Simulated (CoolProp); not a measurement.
A single-stage vapour-compression cycle with CHF3 (R23): evaporating at 213.15 K (dew point), condensing at 242.15 K (bubble point), superheat 5 K, subcooling 5 K, compressor efficiency 0.85, no pressure losses. Each further row changes one setting.

Model: reference Helmholtz-energy equation of state, Penoncello 2003, in CoolProp.

| case | cooling COP | pressure ratio | discharge temperature (K) | refrigerating effect (kJ/kg) | volumetric capacity (kJ/m³) |
|---|---|---|---|---|---|
| as stated | 5.46 | 3.12 | 277.6 | 192 | 2510 |
| evaporating temperature 218.15 K | [?] | 2.51 | [?] | [?] | 3120 |
| condensing temperature 237.15 K | [?] | 2.62 | 267.8 | 199 | 2600 |
| subcooling 10 K | 5.65 | 3.12 | 277.6 | 199 | 2600 |
| superheat 15 K | 5.34 | 3.12 | 289.4 | 199 | 2450 |
| compressor efficiency 0.75 | 4.81 | 3.12 | 283.3 | 192 | 2510 |

Question: Complete the blanks.

Answer: 
- evaporating temperature 218.15 K, cooling COP: 6.90
- evaporating temperature 218.15 K, discharge temperature (K): 271.2
- evaporating temperature 218.15 K, refrigerating effect (kJ/kg): 194
- condensing temperature 237.15 K, cooling COP: 6.77
